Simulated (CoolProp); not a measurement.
CF3OCH3 (HFE-143m) at several states: Z from the reference equation and from simpler models built on Tc = 104.8 °C, pc = 3.645 MPa, ω = 0.289; each cubic takes its own stable root.

The numbers come from the reference Helmholtz-energy equation of state, Akasaka 2012 in CoolProp.

```
T (°C)  p (MPa)   phase  reference  Soave-Redlich-Kwong  Peng-Robinson
------  -------  ------  ---------  -------------------  -------------
8.15      0.986  liquid    0.03672              0.04378        0.03864
74.35     0.373     gas     0.9471               0.9523         0.9481
-9.35       7.2  liquid     0.2693               0.3173         0.2813
65.15    0.0911     gas     0.9861               0.9876         0.9866
83.05    0.0158     gas     0.9980               0.9982         0.9980
```
